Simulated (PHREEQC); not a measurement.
## Acid mine or pickling water

Model water analysis in mg/L, 15 °C, pH 2.89, pe 12.4:

```
constituent    mg/L
-----------  ------
Na               24
K              36.5
Ca             41.8
Mg             17.7
Cl             10.1
S(6) as SO4     366
Si as SiO2    0.906
Al           0.0482
F              0.15
Zn             1.53
```

Na is adjusted to close the charge balance.
Valence states are taken as typed.

All values are PHREEQC results (ion-association model, phreeqc.dat), not measurements.

### Question
Give the saturation index SI = log(IAP/K) of Fluorite (CaF2), Gypsum (CaSO4:2H2O), Quartz (SiO2), SiO2(a) (SiO2), Chalcedony (SiO2), before anything precipitates. Which could form?

### Answer
Fluorite -3.89; Gypsum -1.35; Quartz -0.69; SiO2(a) -2.02; Chalcedony -1.15. All of them are undersaturated. (pH 2.89.)

SiF6-2 is the database's only silicon fluoride. Fluoro complexes past AlF4- and FeF3 are missing from the database.
